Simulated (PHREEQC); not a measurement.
Part of a PHREEQC output (ion-association model, wateq4f.dat) (species under 1e-09 mol/kgw left out):

```
Initial solution 1.

-----------------------------Solution composition------------------------------

	Elements           Molality       Moles

	Sr                1.900e-02   1.900e-02

----------------------------Description of solution----------------------------

                                       pH  =  12.469      Charge balance
                                       pe  =   4.000
                        Activity of water  =   0.999
                 Ionic strength (mol/kgw)  =   5.400e-02
                       Mass of water (kg)  =   1.000e+00
                 Total alkalinity (eq/kg)  =   3.800e-02
                       Temperature (°C)  =  25.00
                  Electrical balance (eq)  =  -1.038e-15
 Percent error, 100*(Cat-|An|)/(Cat+|An|)  =  -0.00
                               Iterations  =   7
                                  Total H  = 1.110504e+02
                                  Total O  = 5.554422e+01

----------------------------Distribution of species----------------------------

                                               Log       Log       Log    mole V
   Species          Molality    Activity  Molality  Activity     Gamma  cm³/mol

   OH-             3.650e-02   2.943e-02    -1.438    -1.531    -0.094     (0)
   H2O             5.551e+01   9.991e-01     1.744    -0.000     0.000     18.07
Sr            1.900e-02
   Sr+2            1.750e-02   8.154e-03    -1.757    -2.089    -0.332     (0)
   SrOH+           1.498e-03   1.229e-03    -2.825    -2.910    -0.086     (0)

------------------------------Saturation indices-------------------------------

  Phase               SI** log IAP   log K(298 K,   1 atm)

  H2(g)           -32.94    -36.09   -3.15  H2
  H2O(g)           -1.51     -0.00    1.51  H2O
  O2(g)           -17.31    -20.21   -2.89  O2

**For a gas, SI = log10(fugacity). Fugacity = pressure * phi / 1 atm.
  For ideal gases, phi = 1.
```

Task: What share of the Sr does its main species hold, and what mean charge does dissolved Sr carry?

Result: Sr+2 holds 92 % of the Sr; over all its species the charge per Sr is 1.92.

No solid was allowed to form. Complexes and solids missing from the database can't appear. Rows of some solids may be left out of the saturation table. The pe isn't typed and stays at its default of 4, so the indices of metals, sulfur and redox gases mean little.
